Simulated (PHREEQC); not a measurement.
0.014 g of hydrous ferric oxide (600 m²/g; 0.2 weak and 0.005 strong sites per Fe, Dzombak-Morel constants, diffuse double layer) in 1 kg of water with 0.005 mol/kgw of an inert sodium salt and 3.3e-05 mmol/kgw MnCl2 and 0.078 mmol/kgw MgCl2, at 25 °C; the pH is set by adding NaOH or the inert anion's acid. The system is closed to oxygen. The system is closed to CO2. Nothing may precipitate in this run.

Base run: PHREEQC, ion-association model, wateq4f.dat. Each further column changes one thing. The table gives Mn sorbed (%).

| pH | base | no electrostatic term (-no_edl) | background salt from 0.005 to 0.0005 mol/kgw | oxide from 0.014 to 0.07 g/kgw |
|---|---|---|---|---|
| 3 | 0.0 | 0.0 | 0.0 | 0.0 |
| 4.5 | 0.0 | 0.0 | 0.0 | 0.0 |
| 5.5 | 0.0 | 0.1 | 0.0 | 0.1 |
| 7 | 14.1 | ? | 15.2 | ? |
| 8.5 | 97.7 | 98.0 | ? | 99.6 |
| 9.5 | 99.3 | 99.3 | 99.3 | 100.0 |
| 11 | 98.8 | ? | 98.8 | 100.0 |

Q: Complete the blanks.

A: 
- 7, no electrostatic term (-no_edl): 44.3
- 7, oxide from 0.014 to 0.07 g/kgw: 45.1
- 8.5, background salt from 0.005 to 0.0005 mol/kgw: 97.9
- 11, no electrostatic term (-no_edl): 98.4

In at least one series the solution becomes supersaturated in solids that the run did not let form, among them Brucite. The oxide is taken as insoluble; below pH 4 it would dissolve.
